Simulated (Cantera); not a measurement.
# Equilibrium for carbon deposition, reforming and gasification: C2H4 + O2 + N2

Charge: 1 mol C2H4, 1 mol O2, a varied amount of N2, at 327 °C and 1.00 bar.

Equilibrium computed with Cantera from the NASA thermochemical tables; the gas is ideal and each condensed phase is pure. Candidate condensed phases: C, C6H6, C7H8, C8H18, H2O; 136 gas species. Kinetics and transport are ignored.

From 4.5 mol N2 to 30 mol N2 the condensed part is C(graphite). The main C-bearing gas is CO2 throughout. The share of C in condensed phases is highest at 30 mol N2 (60.8 %) and lowest at 4.5 mol N2 (59.5 %).

```
n(N2) (mol)   x N2   x H2O   x CO2    x CH4    x H2      x CO     x NH3   x C2H6  n C(graphite)
-----------  -----  ------  ------  -------  ------  --------  --------  -------  -------------
4.5          0.684   0.169  0.0674   0.0553  0.0242  0.000342  0.000130  7.42e-8           1.19
8.8          0.807   0.101  0.0413   0.0321  0.0184  0.000268   9.37e-5  3.28e-8           1.20
13           0.860  0.0719  0.0301   0.0224  0.0154  0.000229   7.39e-5  1.92e-8           1.20
17           0.889  0.0563  0.0240   0.0173  0.0135  0.000204   6.18e-5  1.30e-8           1.21
22           0.911  0.0442  0.0192   0.0133  0.0119  0.000183   5.15e-5  8.77e-9           1.21
26           0.923  0.0377  0.0166   0.0112  0.0109  0.000170   4.55e-5  6.75e-9           1.21
30           0.933  0.0328  0.0146  0.00962  0.0101  0.000159   4.08e-5  5.38e-9           1.22
```
x: gas mole fraction; n: condensed amount in mol.
